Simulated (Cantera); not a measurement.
What does this Cantera script print?

```python
import numpy as np
import cantera as ct

gas = ct.Solution("gri30.yaml")
gas.TPX = 425, 29000, {'CH4': 1, 'O2': 1.43, 'N2': 6.57}
flame = ct.FreeFlame(gas, width=0.095)
flame.set_refine_criteria(ratio=3, slope=0.08, curve=0.16)
flame.transport_model = "mixture-averaged"
flame.solve(loglevel=0, auto=True)
z, T = flame.grid, flame.T
thick = (T[-1] - T[0]) / np.gradient(T, z).max()
show = ['CH4', 'O2', 'C2H4', 'NO', 'CH2O', 'H2O2']
print(f"laminar burning velocity  {flame.velocity[0] * 100:.3f} cm/s")
print(f"burnt temperature         {T[-1]:.1f} K")
print(f"thermal thickness         {thick * 1e3:.4f} mm")
print(f"grid points               {len(z)}")
z0 = z[flame.heat_release_rate.argmax()]
print(f"{'z/mm':>9s}{'T/K':>9s}{'u/(m/s)':>9s}" + "".join(f"{s:>11s}" for s in show))
rows = []
for k in (-3, -2, -1.5, -1, -0.5, -0.25, 0, 0.25, 0.5, 1, 2, 4, 8):
    zz = z0 + k * thick
    rows.append([k * thick, np.interp(zz, z, T), np.interp(zz, z, flame.velocity),
                 *(np.interp(zz, z, flame.X[gas.species_index(s)]) for s in show)])
    print(f"{rows[-1][0] * 1e3:9.3f}{rows[-1][1]:9.1f}{rows[-1][2]:9.3f}" + "".join(f"{x:11.3e}" for x in rows[-1][3:]))
```

Result:

```
laminar burning velocity  29.910 cm/s
burnt temperature         1884.3 K
thermal thickness         2.4114 mm
grid points               135
     z/mm      T/K  u/(m/s)        CH4         O2       C2H4         NO       CH2O       H2O2
   -7.234    425.9    0.301  1.106e-01  1.582e-01  1.313e-07  9.439e-10  1.774e-07  2.102e-08
   -4.823    430.7    0.306  1.096e-01  1.572e-01  1.238e-06  7.150e-09  1.666e-06  1.493e-07
   -3.617    451.5    0.323  1.075e-01  1.551e-01  9.382e-06  4.330e-08  1.238e-05  7.493e-07
   -2.411    571.0    0.413  9.831e-02  1.458e-01  9.839e-05  4.427e-07  1.173e-04  3.557e-06
   -1.206   1010.9    0.747  6.474e-02  1.058e-01  7.546e-04  3.630e-06  5.976e-04  5.960e-06
   -0.603   1362.8    1.019  3.535e-02  6.694e-02  1.384e-03  7.094e-06  7.029e-04  3.004e-06
    0.000   1669.3    1.259  9.701e-03  2.693e-02  8.875e-04  1.247e-05  3.375e-04  4.379e-07
    0.603   1805.2    1.364  1.345e-03  6.964e-03  1.066e-04  2.061e-05  8.082e-05  6.120e-08
    1.206   1840.9    1.389  1.856e-04  1.590e-03  5.211e-06  2.932e-05  1.494e-05  1.462e-08
    2.411   1854.9    1.397  7.972e-06  1.469e-04  2.385e-08  4.197e-05  8.420e-07  7.925e-09
    4.823   1861.4    1.400  2.266e-07  5.654e-05  6.115e-10  5.480e-05  2.704e-08  6.241e-09
    9.646   1868.2    1.404  3.110e-09  3.898e-05  7.573e-12  6.393e-05  6.842e-10  4.598e-09
   19.291   1876.1    1.410  2.609e-11  2.229e-05  5.073e-14  6.769e-05  4.017e-10  2.845e-09
```

Model: GRI-Mech 3.0 (53 species, 325 reactions), integrated in Cantera. Burning velocities carry a grid error of a few per cent, more on coarse grids.
